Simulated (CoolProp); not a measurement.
A simple Rankine cycle with CF3OCH3 (HFE-143m): condensing at 311.15 K, boiler at 2.1 MPa, turbine inlet 419 K, turbine efficiency 0.8, pump efficiency 0.7, no recuperator. Each further row changes one setting.

Model: reference Helmholtz-energy equation of state, Akasaka 2012, in CoolProp.

| case | thermal efficiency (%) | net work (kJ/kg) | heat in (kJ/kg) | turbine exit temperature (K) | volume ratio over the turbine |
|---|---|---|---|---|---|
| as stated | 7.4 | 20.2 | 273 | 388.4 | 2.58 |
| condensing temperature 303.15 K | 8.8 | 25.1 | 285 | 382.1 | 3.20 |
| boiler pressure 1.47 MPa | 4.8 | 13.4 | 281 | 401.1 | 1.78 |
| turbine efficiency 0.7 | 6.4 | 17.5 | 273 | 390.8 | 2.60 |
